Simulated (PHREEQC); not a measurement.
Model water analysis in mmol/kgw, 70 °C, pH 7.77, pe -1.7:

```
constituent           mmol/kgw
--------------------  --------
Na                        71.7
K                         26.1
Ca                        4.95
Mg                        2.72
Cl                        97.9
S(6)                      6.78
Alkalinity (meq/kgw)     0.224
Zn                        0.28
Sr                       0.461
Mn(2)                   0.0988
Fe(2)                   0.0807
Si                       0.655
```

Valence states are taken as typed.

The numbers come from PHREEQC with the ion-association model, phreeqc.dat.

**Question.** The ionic strength comes out as 0.121 mol/kgw. What activity coefficients do Ca+2, FeCl+, CaHCO3+, FeOH+, MgOH+ get?

**Answer.** Ca+2 0.34, FeCl+ 0.75, CaHCO3+ 0.77, FeOH+ 0.75, MgOH+ 0.78.

This is a speciation only: nothing precipitates in the calculation. Saturation is exceeded, for instance for Celestite, Quartz (slow to form); the values hold only as long as no solid forms. Away from 25 °C the constants follow the database's enthalpies or fits; those with neither stay at their 25 °C values.
